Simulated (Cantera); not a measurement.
Charge: 1 mol TiN, 0.53 mol H2O, 78 mol N2, at 1.33 mbar.

Cantera equilibrium calculation (NASA polynomials, part measured and part estimated; ideal gas, pure solids and liquids). Candidate condensed phases: H2O, Ti, TiN, TiO, TiO2, Ti2O3, Ti3O5, Ti4O7; 27 gas species. Mutual solubility and eutectic melting of coexisting phases are not modelled. TiN: taken at fixed stoichiometry. Rates play no part. All values below are at 1473 K.

Base state: N2 0.993, H2 0.00672, H 2.84e-5 (mole fractions); condensed: TiN(s) + Ti2O3(s).

Task: What changes in the equilibrium state with this change: TiN replaced by AlN?

Result: 
```json
[
 {"species": "N2", "before": "0.993", "after": "0.993"},
 {"species": "H2", "before": "0.00672", "after": "0.00672"},
 {"species": "H", "before": "2.84e-5", "after": "2.84e-5"},
 {"species": "TiN(s), mol", "before": "0.647", "after": "0"},
 {"species": "Ti2O3(s), mol", "before": "0.177", "after": "0"},
 {"species": "AlN(s), mol", "before": "0", "after": "0.647"},
 {"species": "Al2O3(s), mol", "before": "0", "after": "0.177"}
]
```
Further candidate phases: Al, AlN, Al2O3.
